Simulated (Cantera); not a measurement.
## Ignition delay

Mixture: 3.91 % C2H4, 20.2 % O2, 75.9 % N2, equivalence ratio 0.58, at 10.0 bar, adiabatic and at constant volume. Ignition delay is the time to a rise of 400 K.

Cantera simulation using GRI-Mech 3.0 (53 species, 325 reactions); the numbers are that mechanism's predictions, not measurements. GRI-Mech 3.0 was tuned for natural gas; its chemistry of ethylene as a main component is partial and can be far from experiment.

| T0 (K) | delay (ms) |
|---|---|
| 1250 | 0.296 |
| 1300 | 0.101 |
| 1350 | 0.0371 |
| 1400 | 0.0166 |
| 1450 | 0.00951 |
| 1500 | 0.00632 |
| 1550 | 0.00458 |
| 1600 | 0.00351 |
| 1650 | 0.00280 |

- apparent activation energy between 1550 and 1650 K: 110 kJ/mol
